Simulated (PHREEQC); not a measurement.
PHREEQC input (ion-association model, phreeqc.dat):

```
SOLUTION 1
  temp 20
  units mmol/kgw
  pH 7 charge
  F 2.94
  N(-3) 0.72
  Si 0.092
  Cl 25
END
```

Output (species under 1e-12 mol/kgw left out):

```
Initial solution 1.

-----------------------------Solution composition------------------------------

	Elements           Molality       Moles

	Cl                2.500e-02   2.500e-02
	F                 2.940e-03   2.940e-03
	N(-3)             7.200e-04   7.200e-04
	Si                9.200e-05   9.200e-05

----------------------------Description of solution----------------------------

                                       pH  =   1.666      Charge balance
                                       pe  =   4.000
    Specific Conductance (µS/cm,  20°C)  = 8417
                        Density (g/cm³)  =   0.99869
                               Volume (L)  =   1.00230
                        Activity of water  =   0.999
                 Ionic strength (mol/kgw)  =   2.520e-02
                       Mass of water (kg)  =   1.000e+00
                 Total alkalinity (eq/kg)  =  -2.722e-02
                       Temperature (°C)  =  20.00
                  Electrical balance (eq)  =  -2.429e-14
 Percent error, 100*(Cat-|An|)/(Cat+|An|)  =  -0.00
                               Iterations  =  14
                                  Total H  = 1.110427e+02
                                  Total O  = 5.550646e+01

----------------------------Distribution of species----------------------------

                                               Log       Log       Log    mole V
   Species          Molality    Activity  Molality  Activity     Gamma  cm³/mol

   H+              2.445e-02   2.156e-02    -1.612    -1.666    -0.055      0.00
   H2O             5.551e+01   9.991e-01     1.744    -0.000     0.000     18.05
Cl            2.500e-02
   Cl-             2.500e-02   2.142e-02    -1.602    -1.669    -0.067     18.02
F             2.940e-03
   HF              2.647e-03   2.663e-03    -2.577    -2.575     0.003     12.26
   F-              1.053e-04   9.004e-05    -3.978    -4.046    -0.068     -1.27
   SiF6-2          3.087e-05   1.716e-05    -4.511    -4.765    -0.255     42.69
   HF2-            1.026e-06   8.823e-07    -5.989    -6.054    -0.065     21.92
N(-3)         7.200e-04
   NH4+            7.200e-04   6.113e-04    -3.143    -3.214    -0.071     17.89
   NH3             1.122e-11   1.128e-11   -10.950   -10.948     0.003     24.19
Si            9.200e-05
   H4SiO4          6.113e-05   6.149e-05    -4.214    -4.211     0.003     52.53
   SiF6-2          3.087e-05   1.716e-05    -4.511    -4.765    -0.255     42.69

------------------------------Saturation indices-------------------------------

  Phase               SI** log IAP   log K(293 K,   1 atm)

  Chalcedony       -0.60     -4.21   -3.61  SiO2
  H2(g)           -11.37    -14.46   -3.09  H2
  H2O(g)           -1.63     -0.00    1.63  H2O
  NH3(g)          -12.85    -10.95    1.90  NH3
  O2(g)           -62.25    -65.10   -2.85  O2
  Quartz           -0.16     -4.21   -4.06  SiO2
  SiO2(a)          -1.46     -4.21   -2.75  SiO2

**For a gas, SI = log10(fugacity). Fugacity = pressure * phi / 1 atm.
  For ideal gases, phi = 1.
```

No solid was allowed to form. SiF6-2 is the database's only silicon fluoride. Rows of some solids may be left out of the saturation table. The pe isn't typed and stays at its default of 4, so the indices of metals, sulfur and redox gases mean little.
